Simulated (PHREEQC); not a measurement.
Predominance of Ca at 10 °C: total Ca 2e-06 mol/kgw, in an inert sodium salt; pH is set by adding NaOH or an inert acid, and the ionic strength runs from 0.10 to 0.50 mol/kgw over the map. No CO2 enters from the air. The second axis is log10 of total P in mol/kgw; Ca is present as Ca, under 0.21 atm of O2. The run lets Portlandite, Hydroxyapatite precipitate or redissolve, and no other solid.  Each point names the form that holds most of the Ca.

Computed with PHREEQC (ion-association model, wateq4f.dat).

```
log total P | pH from 2 to 12 in steps of 0.83
  -1.2 | 1111113322222
 -1.62 | 1111111112222
 -2.03 | 1111111112222
 -2.45 | 1111111112222
 -2.87 | 1111111111222
 -3.28 | 1111111111222
  -3.7 | 1111111111122
 -4.12 | 1111111111122
 -4.53 | 1111111111114
 -4.95 | 1111111111114
 -5.37 | 1111111111111
 -5.78 | 1111111111111
  -6.2 | 1111111111111
```

Key: 1 = Ca+2, 2 = CaPO4-, 3 = CaHPO4 (aq), 4 = Hydroxyapatite (solid).

Phases and species missing from the database can't appear, and slow reactions may keep a real system off this map. H3PO4, which wateq4f.dat lacks, is added to it with the constant of phreeqc.dat. Constants without temperature data keep their 25 °C values here.
